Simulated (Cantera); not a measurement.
A closed system holds: 1 mol SiH2Cl2, 1.4 mol NO, a varied amount of H2, held at 37.0 Pa.

Method: chemical equilibrium by Gibbs-energy minimisation in Cantera with the NASA 1993 tables (ideal gas, pure condensed phases). Candidate condensed phases: H2O, NH4Cl, Si, SiO2, Si2N2O, Si3N4; 47 gas species. The tables' values for SiCl3 are old estimates. The tables hold silica as quartz up to 1696 K and as liquid above; real silica turns to tridymite and cristobalite and melts near 1996 K. The numbers say what is thermodynamically allowed, not how fast it happens.

Stable condensed phases, one row left out:

```
T in K \ n(H2) in mol
         0.15 0.26 0.44 0.75  1.3  2.1  3.6  6.2   10   18   30   51
   1873     A    A    A    A    A    A    B    B    B    B    B    B
   1823     A    A    A    A    A    A    A    B    B    B    B    B
   1798     A    A    A    A    A    A    A    A    B    B    B    B
   1773     A    A    A    A    A    A    A    A    B    B    B    B
   1748     A    A    A    A    A    A    A    A    A    B    B    B
   1723     A    A    A    A    A    A    A    A    A    B    B    B
   1698     A    A    A    A    A    A    A    A    A    A    B    B
   1673     A    A    A    A    A    A    A    A    A    A    B    B
   1648     A    A    A    A    A    A    A    A    A    A    A    B
   1623     A    A    A    A    A    A    A    A    A    A    A    A
   1598     A    A    A    A    A    A    A    A    A    A    A    A
   1573     A    A    A    A    A    A    A    A    A    A    A    A
   1548     A    A    A    A    A    A    A    A    A    A    A    A
```

A: SiO2; B: gas only.

Problem. Give the row for 1848 K.

Solution. 0.15: SiO2; 0.26: SiO2; 0.44: SiO2; 0.75: SiO2; 1.3: SiO2; 2.1: SiO2; 3.6: SiO2; 6.2: gas only; 10: gas only; 18: gas only; 30: gas only; 51: gas only.
